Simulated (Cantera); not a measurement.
## Ignition delay

Mixture: 3.12 % C2H4, 20.4 % O2, 76.5 % N2, at 0.829 atm, adiabatic and at constant pressure. Ignition delay is the time to a rise of 400 K.

Detailed kinetics in Cantera: GRI-Mech 3.0 (53 species, 325 reactions). GRI-Mech 3.0 was tuned for natural gas; its chemistry of ethylene as a main component is partial and can be far from experiment. Where the delays flatten at high temperature, the 400 K rule measures the pace of heat release, not the induction time.

```tsv
T0 (K)	delay (ms)
1250	0.215
1300	0.145
1350	0.106
1400	0.0810
1450	0.0642
1500	0.0522
1550	0.0432
1600	0.0364
1650	0.0310
1700	0.0267
```

The apparent activation energy between 1600 and 1700 K comes out as 70 kJ/mol.
